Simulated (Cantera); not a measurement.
A freely propagating, adiabatic, planar premixed flame of C₂H₄ : O₂ : N₂ = 1 : 3.06 : 11.5 (molar parts), equivalence ratio 0.98, unburnt at 673 K and 10.0 bar; mixture-averaged transport, grid criteria slope 0.08 and curve 0.16, no radiation.

Detailed kinetics in Cantera: GRI-Mech 3.0 (53 species, 325 reactions). GRI-Mech 3.0 was tuned for natural gas; its chemistry of ethylene as a main component is partial and can be far from experiment. Burning velocities carry a grid error of a few per cent, more on coarse grids.

Question: What does this change do: inlet temperature 673 to 348 K?

Answer: 
| quantity | before | after |
|---|---|---|
| laminar burning velocity | 204 cm/s | 59.8 cm/s |
| thermal thickness | 0.0293 mm | 0.0368 mm |
| peak x(CH₂O) | 0.00209 | 0.00178 |
| peak x(C₂H) | 6.71e-6 | 2.61e-6 |
| peak x(CO) | 0.0787 | 0.0686 |
